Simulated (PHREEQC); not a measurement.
0.044 g of hydrous ferric oxide (600 m²/g; 0.2 weak and 0.005 strong sites per Fe, Dzombak-Morel constants, diffuse double layer) in 1 kg of water with 0.3 mol/kgw of an inert sodium salt and 1.7e-05 mol/kgw PbCl2, 0.00022 mol/kgw NaF and 2.9e-05 mol/kgw BaCl2, at 25 °C; the pH is set by adding NaOH or the inert anion's acid. Oxygen is held at 0.21 atm. CO2 from the air is kept out. Precipitation was switched off in this run.

Base run: PHREEQC, ion-association model, wateq4f.dat. Each further column changes one thing. The table gives F sorbed (%).

```tsv
pH	base	no electrostatic term (-no_edl)	background salt from 0.3 to 0.03 mol/kgw	oxide from 0.044 to 0.22 g/kgw	0.00024 mol/kgw MgCl2 added
3	6.7	0.1	18.7	27.9	6.6
4	8.8	0.1	20.5	35.5	8.8
4.5	8.4	0.2	[?]	[?]	8.4
5.5	5.6	0.2	[?]	23.9	5.5
6	3.8	0.1	7.9	[?]	3.8
7	1.4	0.2	2.9	5.9	1.4
8	0.3	0.2	0.5	1.3	0.4
8.5	0.1	0.2	0.2	0.6	0.2
9.5	0.0	0.0	0.0	0.1	0.0
10	0.0	0.0	0.0	0.0	0.0
11	0.0	0.0	0.0	0.0	0.0
```

Task: What belongs in the gaps?

Result: 
- 4.5, background salt from 0.3 to 0.03 mol/kgw: 18.4
- 4.5, oxide from 0.044 to 0.22 g/kgw: 34.2
- 5.5, background salt from 0.3 to 0.03 mol/kgw: 11.4
- 6, oxide from 0.044 to 0.22 g/kgw: 17.0

The oxide is taken as insoluble; below pH 4 it would dissolve. In at least one series the solution becomes supersaturated in solids that the run did not let form, among them Brucite.
